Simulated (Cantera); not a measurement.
A perfectly stirred reactor is fed with C2H6 : O2 : N2 = 0.026 : 0.021 : 1 (molar parts), equivalence ratio 4.3, at 4.70 bar; it is held at 1125 K, and followed from long to short residence time.

Cantera simulation using GRI-Mech 3.0 (53 species, 325 reactions); the numbers are that mechanism's predictions, not measurements. The temperature is held fixed by assumption; the heat of reaction is taken as removed at once.

x: mole fraction; the columns are a selection and need not sum to one.

```
τ (s)     x C2H6  x O2   x H2O      x H     x C2H
------  --------  ----  ------  -------  --------
3.1     0.000644     …  0.0108  1.76e-7    <1e-12
1.1     0.000943     …  0.0115  2.76e-7    <1e-12
0.36     0.00150     …  0.0124  4.36e-7  1.86e-12
0.12     0.00242     …  0.0134  6.57e-7  3.68e-12
0.042    0.00381     …  0.0143  9.34e-7  7.02e-12
0.015    0.00579     …  0.0147  1.25e-6  1.22e-11
0.0050   0.00915     …  0.0130  1.41e-6  1.60e-11
```

Q: What belongs in the gaps?

A: 
- 3.1, x O2: 0.000279
- 1.1, x O2: 0.000474
- 0.36, x O2: 0.000840
- 0.12, x O2: 0.00148
- 0.042, x O2: 0.00254
- 0.015, x O2: 0.00436
- 0.0050, x O2: 0.00818
